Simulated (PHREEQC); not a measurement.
Part of a PHREEQC output (ion-association model, phreeqc.dat) (species under 1e-09 mol/kgw left out):

```
Initial solution 1.

-----------------------------Solution composition------------------------------

	Elements           Molality       Moles

	F                 2.434e-01   2.434e-01
	K                 2.800e-03   2.800e-03
	N(-3)             7.800e-02   7.800e-02
	Si                3.900e-02   3.900e-02

----------------------------Description of solution----------------------------

                                       pH  =   3.207      Charge balance
                                       pe  =   4.000
    Specific Conductance (µS/cm,  76°C)  = 12654
                        Density (g/cm³)  =   0.97821
                               Volume (L)  =   1.02975
                        Activity of water  =   0.998
                 Ionic strength (mol/kgw)  =   1.196e-01
                       Mass of water (kg)  =   1.000e+00
                 Total alkalinity (eq/kg)  =  -1.626e-01
                       Temperature (°C)  =  76.00
                  Electrical balance (eq)  =   1.103e-10
 Percent error, 100*(Cat-|An|)/(Cat+|An|)  =   0.00
                               Iterations  =  14
                                  Total H  = 1.113386e+02
                                  Total O  = 5.550999e+01

----------------------------Distribution of species----------------------------

                                               Log       Log       Log    mole V
   Species          Molality    Activity  Molality  Activity     Gamma  cm³/mol

   H+              7.733e-04   6.207e-04    -3.112    -3.207    -0.095      0.00
   H2O             5.551e+01   9.977e-01     1.744    -0.001     0.000     18.49
F             2.434e-01
   SiF6-2          3.806e-02   1.219e-02    -1.420    -1.914    -0.494     44.11
   HF              9.386e-03   9.649e-03    -2.027    -2.016     0.012     13.84
   F-              5.246e-03   3.809e-03    -2.280    -2.419    -0.139     -1.99
   HF2-            2.122e-04   1.591e-04    -3.673    -3.798    -0.125     22.85
K             2.800e-03
   K+              2.800e-03   2.042e-03    -2.553    -2.690    -0.137     10.25
N(-3)         7.800e-02
   NH4+            7.800e-02   5.503e-02    -1.108    -1.259    -0.152     18.33
   NH3             1.043e-06   1.072e-06    -5.982    -5.970     0.012     24.48
Si            3.900e-02
   SiF6-2          3.806e-02   1.219e-02    -1.420    -1.914    -0.494     44.11
   H4SiO4          9.427e-04   9.691e-04    -3.026    -3.014     0.012     49.50
   H3SiO4-         1.156e-09   8.503e-10    -8.937    -9.070    -0.133     27.99

------------------------------Saturation indices-------------------------------

  Phase               SI** log IAP   log K(349 K,   1 atm)

  Chalcedony        0.03     -3.01   -3.05  SiO2
  H2(g)           -14.62    -17.75   -3.13  H2
  H2O(g)           -0.41     -0.00    0.40  H2O
  NH3(g)           -6.89     -5.97    0.92  NH3
  O2(g)           -39.72    -42.82   -3.10  O2
  Quartz            0.33     -3.01   -3.34  SiO2
  SiO2(a)          -0.66     -3.01   -2.35  SiO2

**For a gas, SI = log10(fugacity). Fugacity = pressure * phi / 1 atm.
  For ideal gases, phi = 1.
```

Problem. What share of the Si does its main species hold, and what mean charge does dissolved Si carry?

Solution. SiF6-2 holds 98 % of the Si; over all its species the charge per Si is -1.95.

Precipitation was switched off in this run. The solution is supersaturated, for example in Quartz (slow to form), so a real one may precipitate; this is no full list. Complexes and solids missing from the database can't appear. Away from 25 °C the constants follow the database's enthalpies or fits; those with neither stay at their 25 °C values. SiF6-2 is the database's only silicon fluoride. Rows of some solids may be left out of the saturation table. The pe isn't typed and stays at its default of 4, so the indices of metals, sulfur and redox gases mean little. The printed conductance leaves out ions that have no diffusion coefficient in the database. Solids whose constants lack an enthalpy keep their 25 °C log K in the table.
